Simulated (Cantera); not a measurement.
Charge: 1 mol SiH₂Cl₂, 0.99 mol N₂O, a varied amount of N₂, at 0.0383 Torr.

Method: chemical equilibrium by Gibbs-energy minimisation in Cantera with the NASA 1993 tables (ideal gas, pure condensed phases). Candidate condensed phases: H₂O, NH₄Cl, Si, SiO₂, Si₂N₂O, Si₃N₄; 47 gas species. Mutual solubility and eutectic melting of coexisting phases are not modelled. The tables' values for SiCl₃ are old estimates. The tables hold silica as quartz up to 1696 K and as liquid above; real silica turns to tridymite and cristobalite and melts near 1996 K. Rates play no part.

Stable condensed phases, one row left out:

```
T in K \ n(N₂) in mol
         4.3 5.4 6.8 8.6  11  14  17  22  28  35  44  56
   1900    A   A   A   A   A   A   A   A   A   A   A   A
   1800    A   A   A   A   A   A   A   A   A   A   A   A
   1700    A   A   A   A   A   A   A   A   A   A   A   A
   1600    A   A   A   A   A   A   A   A   A   A   A   A
   1500    B   B   B   B   B   A   A   A   A   A   A   A
   1300    C   C   C   C   C   C   C   C   C   C   C   C
   1200    C   C   C   C   C   C   C   C   C   C   C   C
   1100    C   C   C   C   C   C   C   C   C   C   C   C
   1000    C   C   C   C   C   C   C   C   C   C   C   C
    900    C   C   C   C   C   C   C   C   C   C   C   C
    800    C   C   C   C   C   C   C   C   C   C   C   C
    700    C   C   C   C   C   C   C   C   C   C   C   C
    600    C   C   C   C   C   C   C   C   C   C   C   C
```

A: gas only; B: SiO₂; C: SiO₂ + Si₂N₂O.

### Question
Give the row for 1400 K.

### Answer
4.3: SiO₂ + Si₂N₂O; 5.4: SiO₂ + Si₂N₂O; 6.8: SiO₂; 8.6: SiO₂; 11: SiO₂; 14: SiO₂; 17: SiO₂; 22: SiO₂; 28: SiO₂; 35: SiO₂; 44: SiO₂; 56: SiO₂.
